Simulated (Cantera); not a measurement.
Feed: 1 mol Ti(NMe₂)₄, 1.4 mol H₂, equilibrated at 0.0133 bar.

These are equilibrium values from Cantera (NASA tables, ideal gas, pure condensed phases), not measurements of a reactor. Candidate condensed phases: C, C₆H₆, C₇H₈, C₈H₁₈, Ti, TiC, TiN; 93 gas species. The feed counts by its element totals alone. Mutual solubility and eutectic melting of coexisting phases are not modelled. TiN, TiC: taken at fixed stoichiometry. Condensed phases not in the tables: solid solutions among these carbides, nitrides and lower oxides. Kinetics and transport are ignored.

x: gas mole fraction; n: condensed amount in mol.

```json
[
 {"T (K)": "1148", "x H₂": "0.899", "x N₂": "0.101", "x HCN": "1.23e-5", "x H": "5.88e-7", "x CH₄": "?", "x C₂H₂ (acetylene)": "3.34e-8", "x HNC": "4.65e-8", "n C(graphite)": "8.00", "n TiN(s)": "1.00", "n TiC(s)": "0"},
 {"T (K)": "1198", "x H₂": "0.899", "x N₂": "0.101", "x HCN": "2.19e-5", "x H": "1.56e-6", "x CH₄": "?", "x C₂H₂ (acetylene)": "8.89e-8", "x HNC": "1.08e-7", "n C(graphite)": "8.00", "n TiN(s)": "1.00", "n TiC(s)": "0"},
 {"T (K)": "1248", "x H₂": "0.899", "x N₂": "0.101", "x HCN": "3.74e-5", "x H": "3.84e-6", "x CH₄": "?", "x C₂H₂ (acetylene)": "2.19e-7", "x HNC": "2.36e-7", "n C(graphite)": "8.00", "n TiN(s)": "1.00", "n TiC(s)": "0"},
 {"T (K)": "1298", "x H₂": "0.899", "x N₂": "0.101", "x HCN": "6.11e-5", "x H": "8.80e-6", "x CH₄": "?", "x C₂H₂ (acetylene)": "5.02e-7", "x HNC": "4.83e-7", "n C(graphite)": "8.00", "n TiN(s)": "1.00", "n TiC(s)": "0"},
 {"T (K)": "1348", "x H₂": "0.899", "x N₂": "0.101", "x HCN": "9.63e-5", "x H": "1.90e-5", "x CH₄": "?", "x C₂H₂ (acetylene)": "1.08e-6", "x HNC": "9.39e-7", "n C(graphite)": "8.00", "n TiN(s)": "1.00", "n TiC(s)": "0"},
 {"T (K)": "1398", "x H₂": "0.893", "x N₂": "0.106", "x HCN": "0.000150", "x H": "3.87e-5", "x CH₄": "?", "x C₂H₂ (acetylene)": "2.19e-6", "x HNC": "1.78e-6", "n C(graphite)": "7.81", "n TiN(s)": "0.808", "n TiC(s)": "0.192"},
 {"T (K)": "1448", "x H₂": "0.870", "x N₂": "0.130", "x HCN": "0.000243", "x H": "7.45e-5", "x CH₄": "?", "x C₂H₂ (acetylene)": "4.13e-6", "x HNC": "3.44e-6", "n C(graphite)": "7.00", "n TiN(s)": "0", "n TiC(s)": "1.00"},
 {"T (K)": "1498", "x H₂": "0.870", "x N₂": "0.130", "x HCN": "0.000350", "x H": "0.000139", "x CH₄": "?", "x C₂H₂ (acetylene)": "7.66e-6", "x HNC": "5.87e-6", "n C(graphite)": "6.99", "n TiN(s)": "0", "n TiC(s)": "1.00"},
 {"T (K)": "1548", "x H₂": "0.870", "x N₂": "0.130", "x HCN": "0.000493", "x H": "0.000249", "x CH₄": "?", "x C₂H₂ (acetylene)": "1.36e-5", "x HNC": "9.67e-6", "n C(graphite)": "6.99", "n TiN(s)": "0", "n TiC(s)": "1.00"},
 {"T (K)": "1598", "x H₂": "0.869", "x N₂": "0.129", "x HCN": "0.000678", "x H": "0.000430", "x CH₄": "?", "x C₂H₂ (acetylene)": "2.34e-5", "x HNC": "1.54e-5", "n C(graphite)": "6.99", "n TiN(s)": "0", "n TiC(s)": "1.00"},
 {"T (K)": "1648", "x H₂": "0.869", "x N₂": "0.129", "x HCN": "0.000916", "x H": "0.000719", "x CH₄": "?", "x C₂H₂ (acetylene)": "3.89e-5", "x HNC": "2.39e-5", "n C(graphite)": "6.98", "n TiN(s)": "0", "n TiC(s)": "1.00"}
]
```

Task: Some entries are withheld; supply them.

Result: 
- 1148, x CH₄: 0.000256
- 1198, x CH₄: 0.000173
- 1248, x CH₄: 0.000120
- 1298, x CH₄: 8.59e-5
- 1348, x CH₄: 6.29e-5
- 1398, x CH₄: 4.65e-5
- 1448, x CH₄: 3.37e-5
- 1498, x CH₄: 2.62e-5
- 1548, x CH₄: 2.07e-5
- 1598, x CH₄: 1.66e-5
- 1648, x CH₄: 1.35e-5
